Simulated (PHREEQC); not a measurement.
PHREEQC input (ion-association model, wateq4f.dat):

```
SOLUTION 1
  temp 20
  units mmol/kgw
  pH 7 charge
  N(5) 60
  Ni 30
  B 0.065
  S(6) 1.5
END
```

Output (species under 1e-08 mol/kgw left out):

```
Initial solution 1.

-----------------------------Solution composition------------------------------

	Elements           Molality       Moles

	B                 6.500e-05   6.500e-05
	N(5)              6.000e-02   6.000e-02
	Ni                3.000e-02   3.000e-02
	S(6)              1.500e-03   1.500e-03

----------------------------Description of solution----------------------------

                                       pH  =   2.616      Charge balance
                                       pe  =   4.000
                        Activity of water  =   0.998
                 Ionic strength (mol/kgw)  =   9.182e-02
                       Mass of water (kg)  =   1.000e+00
                 Total alkalinity (eq/kg)  =  -3.000e-03
                       Temperature (°C)  =  20.00
                  Electrical balance (eq)  =   1.373e-12
 Percent error, 100*(Cat-|An|)/(Cat+|An|)  =   0.00
                               Iterations  =   7
                                  Total H  = 1.110156e+02
                                  Total O  = 5.569241e+01

----------------------------Distribution of species----------------------------

                                               Log       Log       Log    mole V
   Species          Molality    Activity  Molality  Activity     Gamma  cm³/mol

   H+              2.918e-03   2.422e-03    -2.535    -2.616    -0.081      0.00
   H2O             5.551e+01   9.984e-01     1.744    -0.001     0.000     18.05
B             6.500e-05
   H3BO3           6.500e-05   6.639e-05    -4.187    -4.178     0.009     (0)
N(5)          6.000e-02
   NO3-            6.000e-02   4.572e-02    -1.222    -1.340    -0.118     (0)
Ni            3.000e-02
   Ni+2            2.937e-02   1.130e-02    -1.532    -1.947    -0.415     (0)
   NiSO4           6.290e-04   6.424e-04    -3.201    -3.192     0.009     (0)
   Ni(SO4)2-2      2.852e-08   1.098e-08    -7.545    -7.960    -0.415     (0)
S(6)          1.500e-03
   SO4-2           7.887e-04   3.045e-04    -3.103    -3.516    -0.413     (0)
   NiSO4           6.290e-04   6.424e-04    -3.201    -3.192     0.009     (0)
   HSO4-           8.223e-05   6.444e-05    -4.085    -4.191    -0.106     (0)
   Ni(SO4)2-2      2.852e-08   1.098e-08    -7.545    -7.960    -0.415     (0)

------------------------------Saturation indices-------------------------------

  Phase               SI** log IAP   log K(293 K,   1 atm)

  Bunsenite        -9.46      3.28   12.75  NiO
  H2(g)           -13.23    -16.36   -3.13  H2
  H2O(g)           -1.64     -0.00    1.64  H2O
  Morenosite       -3.07     -5.47   -2.40  NiSO4:7H2O
  Ni(OH)2          -7.14      3.28   10.42  Ni(OH)2
  Ni4(OH)6SO4     -27.61      4.39   32.00  Ni4(OH)6SO4
  O2(g)           -58.45    -61.30   -2.85  O2
  Retgersite       -3.41     -5.47   -2.05  NiSO4:6H2O

**For a gas, SI = log10(fugacity). Fugacity = pressure * phi / 1 atm.
  For ideal gases, phi = 1.
```

No solid was allowed to form. Rows of some solids may be left out of the saturation table. The pe isn't typed and stays at its default of 4, so the indices of metals, sulfur and redox gases mean little.
